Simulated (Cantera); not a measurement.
# Ignition delay

Mixture: 4.34 % C2H4, 20.1 % O2, 75.6 % N2, equivalence ratio 0.65, at 3100000 Pa, adiabatic and at constant pressure. Ignition delay is the time to a rise of 400 K.

Computed with Cantera and GRI-Mech 3.0 (53 species, 325 reactions). GRI-Mech 3.0 was tuned for natural gas; its chemistry of ethylene as a main component is partial and can be far from experiment. The pressure lies above the range GRI-Mech 3.0 was tuned for (to about 10 atm).

```json
[
 {"T0 (K)": "1223", "delay (ms)": "0.691"},
 {"T0 (K)": "1298", "delay (ms)": "0.159"},
 {"T0 (K)": "1373", "delay (ms)": "0.0407"},
 {"T0 (K)": "1448", "delay (ms)": "0.0119"},
 {"T0 (K)": "1523", "delay (ms)": "0.00425"}
]
```

```
Property                                                Result
--------------------------------------------------  ----------
apparent activation energy between 1373 and 1523 K  260 kJ/mol
```
